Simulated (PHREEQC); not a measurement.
Part of a PHREEQC output (ion-association model, phreeqc.dat) (species under 1e-09 mol/kgw left out):

```
Initial solution 1.

-----------------------------Solution composition------------------------------

	Elements           Molality       Moles

	F                 6.030e-03   6.030e-03
	N(-3)             5.300e-04   5.300e-04
	S(6)              8.000e-04   8.000e-04
	Si                1.600e-05   1.600e-05

----------------------------Description of solution----------------------------

                                       pH  =   2.614      Charge balance
                                       pe  =   4.000
    Specific Conductance (µS/cm,  13°C)  = 807
                        Density (g/cm³)  =   0.99951
                               Volume (L)  =   1.00070
                        Activity of water  =   1.000
                 Ionic strength (mol/kgw)  =   3.818e-03
                       Mass of water (kg)  =   1.000e+00
                 Total alkalinity (eq/kg)  =  -7.100e-03
                       Temperature (°C)  =  13.00
                  Electrical balance (eq)  =  -2.402e-14
 Percent error, 100*(Cat-|An|)/(Cat+|An|)  =  -0.00
                               Iterations  =  18
                                  Total H  = 1.110216e+02
                                  Total O  = 5.550942e+01

----------------------------Distribution of species----------------------------

                                               Log       Log       Log    mole V
   Species          Molality    Activity  Molality  Activity     Gamma  cm³/mol

   H+              2.584e-03   2.433e-03    -2.588    -2.614    -0.026      0.00
   H2O             5.551e+01   9.998e-01     1.744    -0.000     0.000     18.03
F             6.030e-03
   HF              4.323e-03   4.327e-03    -2.364    -2.364     0.000     11.85
   F-              1.564e-03   1.464e-03    -2.806    -2.835    -0.029     -1.54
   HF2-            2.321e-05   2.173e-05    -4.634    -4.663    -0.029     21.36
   SiF6-2          1.599e-05   1.235e-05    -4.796    -4.908    -0.112     41.65
N(-3)         5.300e-04
   NH4+            5.264e-04   4.919e-04    -3.279    -3.308    -0.029     17.49
   NH4SO4-         3.611e-06   3.381e-06    -5.442    -5.471    -0.029     33.32
S(6)          8.000e-04
   SO4-2           6.912e-04   5.336e-04    -3.160    -3.273    -0.112     12.56
   HSO4-           1.052e-04   9.847e-05    -3.978    -4.007    -0.029     39.27
   NH4SO4-         3.611e-06   3.381e-06    -5.442    -5.471    -0.029     33.32
Si            1.600e-05
   SiF6-2          1.599e-05   1.235e-05    -4.796    -4.908    -0.112     41.65
   H4SiO4          7.480e-09   7.487e-09    -8.126    -8.126     0.000     53.28

------------------------------Saturation indices-------------------------------

  Phase               SI** log IAP   log K(286 K,   1 atm)

  Chalcedony       -4.43     -8.13   -3.70  SiO2
  H2(g)           -13.26    -16.32   -3.07  H2
  H2O(g)           -1.83     -0.00    1.83  H2O
  NH3(g)          -12.38    -10.32    2.06  NH3
  O2(g)           -60.97    -63.77   -2.79  O2
  Quartz           -3.96     -8.13   -4.16  SiO2
  SiO2(a)          -5.31     -8.13   -2.81  SiO2

**For a gas, SI = log10(fugacity). Fugacity = pressure * phi / 1 atm.
  For ideal gases, phi = 1.
```

What share of the F does its main species hold, and what mean charge does dissolved F carry?

HF holds 72 % of the F; over all its species the charge per F is -0.27.

This is a speciation only: nothing precipitates in the calculation. Species that the database lacks are ignored. At this temperature some constants are extrapolated from 25 °C, and those without enthalpy data are left unchanged. SiF6-2 is the database's only silicon fluoride. Rows of some solids may be left out of the saturation table. The pe isn't typed and stays at its default of 4, so the indices of metals, sulfur and redox gases mean little. Solids whose constants lack an enthalpy keep their 25 °C log K in the table.
